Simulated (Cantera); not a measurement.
Standard-state values (1 bar) from the NASA 1993 polynomials, evaluated with Cantera. Values are per mole of reaction as written; species without (g) are pure solids or liquids, kept so even where they would boil at 1 bar.

4 NH3(g) + ZrO2 → 6 H2(g) + 2 N2O(g) + Zr

| T (K) | ΔH° (kJ) | ΔS° (J/K) | ΔG° (kJ) | log10 K | condensed phases |
|---|---|---|---|---|---|
| 300 | ? | ? | ? | ? | ZrO2(monoclinic), Zr(α) |
| 1048 | 1478.3 | 506.1 | 947.9 | -47.24 | ZrO2(monoclinic), Zr(α) |
| 1098 | 1479.2 | 507.0 | 922.5 | -43.89 | ZrO2(monoclinic), Zr(α) |
| 1148 | 1484.0 | 511.2 | 897.1 | -40.82 | ZrO2(monoclinic), Zr(β) |
| 1198 | ? | ? | ? | ? | ZrO2(monoclinic), Zr(β) |
| 1248 | ? | ? | ? | ? | ZrO2(monoclinic), Zr(β) |

**Question.** Fill in the missing entries.

**Answer.** 
- 300, ΔH° (kJ): 1444.6
- 300, ΔS° (J/K): 442.0
- 300, ΔG° (kJ): 1312.0
- 300, log10 K: -228.43
- 1198, ΔH° (kJ): 1484.5
- 1198, ΔS° (J/K): 511.6
- 1198, ΔG° (kJ): 871.6
- 1198, log10 K: -38.00
- 1248, ΔH° (kJ): 1484.9
- 1248, ΔS° (J/K): 512.0
- 1248, ΔG° (kJ): 846.0
- 1248, log10 K: -35.41
